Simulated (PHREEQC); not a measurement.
Solution (34 °C): 120 mmol/kgw Al2(SO4)3, 1.2 mmol/kgw H3AsO4, 24 mmol/kgw NaHCO3 and 25 mmol/kgw Na2SO4. Closed to the air; pH follows from the charge balance.

Model: ion-association model, wateq4f.dat, run in PHREEQC.

### Question
The ionic strength comes out as 0.401 mol/kgw. What activity coefficients do H2AsO4-, Al(OH)4-, NaSO4-, SO4-2, HSO4- get?

### Answer
H2AsO4- 0.73, Al(OH)4- 0.68, NaSO4- 0.70, SO4-2 0.22, HSO4- 0.68.

This is a speciation only: nothing precipitates in the calculation. The solution is supersaturated, for example in Al(OH)3(a), Boehmite (slow to form), so a real one may precipitate; this is no full list. The constant of AlAsO4:2H2O wasn't checked at its source and may be off.
